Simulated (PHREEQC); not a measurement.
PHREEQC input (ion-association model, wateq4f.dat):

```
SOLUTION 1
  temp 25
  units mol/kgw
  pH 7 charge
  B 0.0246
  F 0.0264
  Cu(2) 0.0033
  Cl 0.3
END
```

Output:

```
Initial solution 1.

-----------------------------Solution composition------------------------------

	Elements           Molality       Moles

	B                 2.460e-02   2.460e-02
	Cl                3.000e-01   3.000e-01
	Cu(2)             3.300e-03   3.300e-03
	F                 2.640e-02   2.640e-02

----------------------------Description of solution----------------------------

                                       pH  =   0.632      Charge balance
                                       pe  =   4.000
                        Activity of water  =   0.989
                 Ionic strength (mol/kgw)  =   3.074e-01
                       Mass of water (kg)  =   1.000e+00
                 Total alkalinity (eq/kg)  =  -3.198e-01
                       Temperature (°C)  =  25.00
                  Electrical balance (eq)  =   2.941e-12
 Percent error, 100*(Cat-|An|)/(Cat+|An|)  =   0.00
                               Iterations  =  11
                                  Total H  = 1.113747e+02
                                  Total O  = 5.556433e+01

----------------------------Distribution of species----------------------------

                                               Log       Log       Log    mole V
   Species          Molality    Activity  Molality  Activity     Gamma  cm³/mol

   H+              2.988e-01   2.335e-01    -0.525    -0.632    -0.107      0.00
   OH-             6.313e-14   4.242e-14   -13.200   -13.372    -0.173     (0)
   H2O             5.551e+01   9.893e-01     1.744    -0.005     0.000     18.07
B             2.460e-02
   H3BO3           1.921e-02   2.061e-02    -1.717    -1.686     0.031     (0)
   BF4-            4.984e-03   3.186e-03    -2.302    -2.497    -0.194     (0)
   BF3OH-          3.289e-04   2.103e-04    -3.483    -3.677    -0.194     (0)
   BF2(OH)2-       8.064e-05   5.155e-05    -4.093    -4.288    -0.194     (0)
   BF(OH)3-        2.023e-07   1.293e-07    -6.694    -6.888    -0.194     (0)
   H2BO3-          7.947e-11   5.081e-11   -10.100   -10.294    -0.194     (0)
Cl            3.000e-01
   Cl-             2.993e-01   2.033e-01    -0.524    -0.692    -0.168     (0)
   CuCl+           6.084e-04   4.175e-04    -3.216    -3.379    -0.164     (0)
   CuCl2           4.245e-05   4.557e-05    -4.372    -4.341     0.031     (0)
   CuCl3-          4.789e-08   3.286e-08    -7.320    -7.483    -0.164     (0)
   CuCl4-2         1.308e-10   3.348e-11    -9.883   -10.475    -0.592     (0)
Cu(2)         3.300e-03
   Cu+2            2.649e-03   7.631e-04    -2.577    -3.117    -0.540     (0)
   CuCl+           6.084e-04   4.175e-04    -3.216    -3.379    -0.164     (0)
   CuCl2           4.245e-05   4.557e-05    -4.372    -4.341     0.031     (0)
   CuF+            2.986e-07   2.188e-07    -6.525    -6.660    -0.135     (0)
   CuCl3-          4.789e-08   3.286e-08    -7.320    -7.483    -0.164     (0)
   CuCl4-2         1.308e-10   3.348e-11    -9.883   -10.475    -0.592     (0)
   CuOH+           4.712e-11   3.233e-11   -10.327   -10.490    -0.164     (0)
   Cu2(OH)2+2      1.584e-15   4.574e-16   -14.800   -15.340    -0.540     (0)
   Cu(OH)2         2.666e-16   2.862e-16   -15.574   -15.543     0.031     (0)
   Cu(OH)3-        9.968e-29   7.307e-29   -28.001   -28.136    -0.135     (0)
   Cu(OH)4-2       2.139e-40   0.000e+00   -39.670   -40.209    -0.540     (0)
F             2.640e-02
   HF              5.142e-03   5.519e-03    -2.289    -2.258     0.031     (0)
   BF4-            4.984e-03   3.186e-03    -2.302    -2.497    -0.194     (0)
   BF3OH-          3.289e-04   2.103e-04    -3.483    -3.677    -0.194     (0)
   BF2(OH)2-       8.064e-05   5.155e-05    -4.093    -4.288    -0.194     (0)
   H2F2            7.395e-05   7.937e-05    -4.131    -4.100     0.031     (0)
   F-              2.346e-05   1.576e-05    -4.630    -4.802    -0.173     (0)
   HF2-            4.967e-07   3.337e-07    -6.304    -6.477    -0.173     (0)
   CuF+            2.986e-07   2.188e-07    -6.525    -6.660    -0.135     (0)
   BF(OH)3-        2.023e-07   1.293e-07    -6.694    -6.888    -0.194     (0)
H(0)          7.191e-13
   H2              3.596e-13   3.859e-13   -12.444   -12.413     0.031     (0)
O(0)          0.000e+00
   O2              0.000e+00   0.000e+00   -67.593   -67.562     0.031     (0)

------------------------------Saturation indices-------------------------------

  Phase               SI** log IAP   log K(298 K,   1 atm)

  Atacamite       -12.39     -5.05    7.34  Cu2(OH)3Cl
  Cu(OH)2         -10.50     -1.86    8.64  Cu(OH)2
  CuF2            -12.10    -12.72   -0.62  CuF2
  CuF2:2H2O        -8.18    -12.73   -4.55  CuF2:2H2O
  H2(g)            -9.26    -12.41   -3.15  H2
  H2O(g)           -1.51     -0.00    1.51  H2O
  Melanothallite   -8.23     -4.50    3.73  CuCl2
  O2(g)           -64.67    -67.56   -2.89  O2
  Tenorite         -9.48     -1.86    7.62  CuO

**For a gas, SI = log10(fugacity). Fugacity = pressure * phi / 1 atm.
  For ideal gases, phi = 1.
```

This is a speciation only: nothing precipitates in the calculation. Real BF4- forms and hydrolyses slowly; the run takes it at equilibrium. Rows of some solids may be left out of the saturation table. The pe isn't typed and stays at its default of 4, so the indices of metals, sulfur and redox gases mean little.
